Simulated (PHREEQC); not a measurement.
Part of a PHREEQC output (ion-association model, wateq4f.dat) (species under 1e-09 mol/kgw left out):

```
Initial solution 1.

-----------------------------Solution composition------------------------------

	Elements           Molality       Moles

	Al                5.800e-04   5.800e-04
	Cl                1.300e-03   1.300e-03
	N(-3)             3.900e-03   3.900e-03
	Na                5.800e-04   5.800e-04
	Tma               1.300e-03   1.300e-03

----------------------------Description of solution----------------------------

                                       pH  =  10.402      Charge balance
                                       pe  =   4.000
                        Activity of water  =   1.000
                 Ionic strength (mol/kgw)  =   2.146e-03
                       Mass of water (kg)  =   1.000e+00
                 Total alkalinity (eq/kg)  =   6.220e-03
                       Temperature (°C)  =  25.00
                  Electrical balance (eq)  =   2.488e-14
 Percent error, 100*(Cat-|An|)/(Cat+|An|)  =   0.00
                               Iterations  =   9
                                  Total H  = 1.110270e+02
                                  Total O  = 5.550880e+01

----------------------------Distribution of species----------------------------

                                               Log       Log       Log    mole V
   Species          Molality    Activity  Molality  Activity     Gamma  cm³/mol

   OH-             2.660e-04   2.526e-04    -3.575    -3.598    -0.022     (0)
   H2O             5.551e+01   9.999e-01     1.744    -0.000     0.000     18.07
Al            5.800e-04
   Al(OH)4-        5.800e-04   5.512e-04    -3.237    -3.259    -0.022     (0)
   Al(OH)3         1.158e-08   1.159e-08    -7.936    -7.936     0.000     (0)
Cl            1.300e-03
   Cl-             1.300e-03   1.235e-03    -2.886    -2.908    -0.022     (0)
N(-3)         3.900e-03
   NH3             3.634e-03   3.634e-03    -2.440    -2.440     0.000     (0)
   NH4+            2.660e-04   2.527e-04    -3.575    -3.597    -0.022     (0)
Na            5.800e-04
   Na+             5.800e-04   5.512e-04    -3.237    -3.259    -0.022     (0)
Tma           1.300e-03
   Tma+            1.300e-03   1.235e-03    -2.886    -2.908    -0.022     (0)

------------------------------Saturation indices-------------------------------

  Phase               SI** log IAP   log K(298 K,   1 atm)

  Al(OH)3(a)       -1.80      9.00   10.80  Al(OH)3
  Boehmite          0.42      9.00    8.58  AlOOH
  Diaspore          2.13      9.00    6.88  AlOOH
  Gibbsite          0.89      9.00    8.11  Al(OH)3
  H2(g)           -28.80    -31.95   -3.15  H2
  H2O(g)           -1.51     -0.00    1.51  H2O
  Halite           -7.75     -6.17    1.58  NaCl
  NH3(g)           -4.21     -2.44    1.77  NH3
  O2(g)           -25.58    -28.47   -2.89  O2

**For a gas, SI = log10(fugacity). Fugacity = pressure * phi / 1 atm.
  For ideal gases, phi = 1.
```

Task: What share of the N does its main species hold, and what mean charge does dissolved N carry?

Result: NH3 holds 93 % of the N; over all its species the charge per N is 0.07.

Precipitation was switched off in this run. Examples of supersaturated solids here: Gibbsite (slow to form), Boehmite (slow to form). Others may be too. Complexes and solids missing from the database can't appear. (CH3)4N+ isn't in the database: it is added as a free cation with an ion size of 4 Å. Rows of some solids may be left out of the saturation table. The pe isn't typed and stays at its default of 4, so the indices of metals, sulfur and redox gases mean little.
